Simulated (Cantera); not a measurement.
Charge: 1 mol Si3N4, 0.035 mol CO2, 13 mol N2.

Cantera equilibrium calculation (NASA polynomials, part measured and part estimated; ideal gas, pure solids and liquids). Candidate condensed phases: C, Si, SiC, SiO2, Si2N2O, Si3N4; 34 gas species. Mutual solubility and eutectic melting of coexisting phases are not modelled. The numbers say what is thermodynamically allowed, not how fast it happens.

Stable condensed phases, one row left out:

```
T in °C \ P in Pa
            0.10    0.60     3.6      22     130     770    4600   28000  170000 1000000
   1550        A       A       B       B       B       B       C       D       D       E
   1525        A       A       B       B       B       B       C       D       D       E
   1500        A       A       B       B       B       C       D       D       D       E
   1450        A       F       B       B       B       C       G       G       E       E
   1425        A       B       B       B       B       C       G       G       E       E
   1400        F       B       B       B       C       G       G       G       E       E
   1375        F       B       B       B       C       G       G       G       E       E
   1350        B       B       B       B       C       G       G       G       E       E
   1325        B       B       B       B       G       G       G       E       E       E
   1300        B       B       B       C       G       G       G       E       E       E
   1275        B       B       B       C       G       G       G       E       E       E
   1250        B       B       B       C       G       G       G       E       E       E
```

A: gas only; B: Si + SiC; C: SiC + Si3N4; D: Si2N2O + Si3N4; E: C + Si2N2O + Si3N4; F: SiC; G: SiC + Si2N2O + Si3N4.

Q: Give the row for 1475 °C.

A: 0.10: gas only; 0.60: SiC; 3.6: Si + SiC; 22: Si + SiC; 130: Si + SiC; 770: SiC + Si3N4; 4600: Si2N2O + Si3N4; 28000: Si2N2O + Si3N4; 170000: C + Si2N2O + Si3N4; 1000000: C + Si2N2O + Si3N4.
